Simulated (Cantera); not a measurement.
Input: 1 mol CH3F, 0.32 mol CH4, equilibrated at 2898 K and 0.950 bar.

Cantera equilibrium calculation (NASA polynomials, part measured and part estimated; ideal gas, pure solids and liquids). Candidate condensed phases: C, C6H6, C7H8, C8H18; 95 gas species. Equilibrium is a limit: real reactors are often held back by kinetics, nucleation or transport.

Base state: H2 0.527, HF 0.362, H 0.0850, C2H2 (acetylene) 0.0241, C2H 0.000575, C4H2 0.000460, F 0.000299, C3 0.000106 (mole fractions); condensed: C(graphite).

Question: What changes in the equilibrium state with this change: CH3F replaced by c-C4F8?

Answer: 
```tsv
species	before	after
CF2	8.62e-7	0.429
HF	0.362	0.262
F	0.000299	0.211
H2	0.527	5.55e-7
CF4	<1e-9	0.0557
CF3	<1e-9	0.0215
C2H2 (acetylene)	0.0241	2.54e-8
H	0.0850	8.72e-5
CF	2.77e-5	0.0196
C4H2	0.000460	<1e-9
C2F2	<1e-9	0.000179
CH3	6.05e-5	<1e-9
C2H2 (vinylidene)	5.96e-5	<1e-9
C(graphite), mol	1.18	1.75
```
The feed counts by its element totals alone. The tables' values for C2F4 are old estimates; treat these amounts as uncertain. Gases not in the tables: C2F6 and larger saturated fluorocarbons.

Question: What changes in the equilibrium state with this change: temperature from 2898 K to 2325 K?

Answer: 
```tsv
species	before	after
H2	0.527	0.611
HF	0.362	0.377
H	0.0850	0.00882
C2H2 (acetylene)	0.0241	0.00299
C2	1.06e-5	2.48e-9
C3	0.000106	2.78e-8
C	1.95e-5	1.32e-8
C(graphite), mol	1.18	1.30
```

Question: What changes in the equilibrium state with this change: temperature from 2898 K to 1100 K?

Answer: 
```csv
species,before,after
H2,0.527,0.604
HF,0.362,0.383
CH4,2.30e-5,0.0124
H,0.0850,2.06e-8
C2H2 (acetylene),0.0241,8.04e-9
C2H,0.000575,<1e-9
C4H2,0.000460,<1e-9
F,0.000299,<1e-9
C3,0.000106,<1e-9
C2H2 (vinylidene),5.96e-5,<1e-9
"C(graphite), mol",1.18,1.29
```
